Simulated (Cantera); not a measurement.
What does this Cantera script print?

```python
import numpy as np
import cantera as ct

gas = ct.Solution("gri30.yaml")
gas.TPX = 1100, 140000, {'CH4': 1, 'C2H6': 0.13, 'C3H8': 0.055, 'O2': 1.24, 'N2': 13}
reactor = ct.IdealGasReactor(gas, energy="on", clone=False)
net = ct.ReactorNet([reactor])
net.rtol, net.atol = 1e-08, 1e-16
show = ['CH4', 'C2H6', 'C3H8', 'CH2O', 'NO2', 'H2O2']
times = np.geomspace(9e-06, 4, 14)

steps = ct.SolutionArray(gas, extra=["t"])
rows = []
print(f"{'t/s':>10s}{'T/K':>9s}{'P/Pa':>11s}" + "".join(f"{s:>11s}" for s in show))
for t in times:
    while net.time < t:
        t_next = net.step()
        steps.append(gas.state, t=t_next)
    rows.append([np.interp(t, steps.t, y) for y in (steps.T, steps.P, *steps(*show).X.T)])
    print(f"{t:10.3e}{rows[-1][0]:9.1f}{rows[-1][1]:11.4g}" + "".join(f"{x:11.3e}" for x in rows[-1][2:]))
rate = np.gradient(steps.T, steps.t)
print("integrator steps:", len(steps.t))
if steps.T.max() > steps.T[0] + 200:
    print(f"time of steepest temperature rise: {steps.t[rate.argmax()]:.4e} s")
gas.TPX = 1100, 140000, {'CH4': 1, 'C2H6': 0.13, 'C3H8': 0.055, 'O2': 1.24, 'N2': 13}
gas.equilibrate("UV")
print(f"equilibrium (UV): T = {gas.T:.1f} K  " + "  ".join(f"{s} {gas[s].X[0]:.3e}" for s in show))
```

Output:

```
       t/s      T/K       P/Pa        CH4       C2H6       C3H8       CH2O        NO2       H2O2
 9.000e-06   1100.0    1.4e+05  6.483e-02  8.428e-03  3.566e-03  2.140e-11  3.432e-29  4.910e-12
 2.447e-05   1100.0    1.4e+05  6.483e-02  8.428e-03  3.566e-03  1.644e-10  2.715e-27  5.779e-11
 6.655e-05   1100.0    1.4e+05  6.483e-02  8.428e-03  3.566e-03  1.279e-09  1.094e-25  5.476e-10
 1.810e-04   1100.0    1.4e+05  6.483e-02  8.428e-03  3.565e-03  1.046e-08  3.809e-24  4.621e-09
 4.921e-04   1100.0    1.4e+05  6.483e-02  8.427e-03  3.565e-03  9.965e-08  1.763e-22  3.806e-08
 1.338e-03   1100.0    1.4e+05  6.483e-02  8.425e-03  3.563e-03  1.268e-06  1.693e-20  2.977e-07
 3.639e-03   1100.1    1.4e+05  6.481e-02  8.401e-03  3.551e-03  2.201e-05  5.509e-18  1.690e-06
 9.894e-03   1101.5  1.402e+05  6.461e-02  8.236e-03  3.464e-03  2.007e-04  6.010e-16  4.123e-06
 2.690e-02   1127.5   1.44e+05  6.179e-02  6.645e-03  2.605e-03  1.709e-03  7.697e-14  3.927e-05
 7.316e-02   1842.0   2.55e+05  2.087e-03  4.172e-07  2.654e-11  4.693e-07  1.560e-13  4.483e-12
 1.989e-01   1832.1  2.562e+05  1.095e-03  9.220e-08  2.903e-12  1.549e-07  1.830e-13  2.493e-12
 5.410e-01   1824.9  2.564e+05  2.288e-04  3.614e-09  2.455e-14  3.143e-08  2.190e-13  1.828e-12
 1.471e+00   1823.3  2.563e+05  1.177e-06  9.827e-14  5.980e-21  8.032e-09  2.409e-13  1.768e-12
 4.000e+00   1823.2  2.563e+05  1.524e-09  2.285e-19  8.565e-29  7.916e-09  2.071e-13  1.770e-12
integrator steps: 2581
time of steepest temperature rise: 3.2430e-02 s
equilibrium (UV): T = 1823.2 K  CH4 1.706e-09  C2H6 2.767e-19  C3H8 1.079e-28  CH2O 7.917e-09  NO2 3.792e-14  H2O2 1.770e-12
```

Computed with Cantera and GRI-Mech 3.0 (53 species, 325 reactions).
